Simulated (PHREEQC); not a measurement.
Make-up at 25 °C: 0.029 mol NaOH and 0.0031 mol Na2SiO3 per kg of water. Closed to the air; pH follows from the charge balance.

Model: ion-association model, wateq4f.dat, run in PHREEQC.

### Question
Give the saturation index SI = log(IAP/K) of Quartz (SiO2), SiO2(a) (SiO2), Chalcedony (SiO2), before anything precipitates. Which could form?

### Answer
Quartz -1.30; SiO2(a) -2.57; Chalcedony -1.73. All of them are undersaturated. (pH 12.42.)
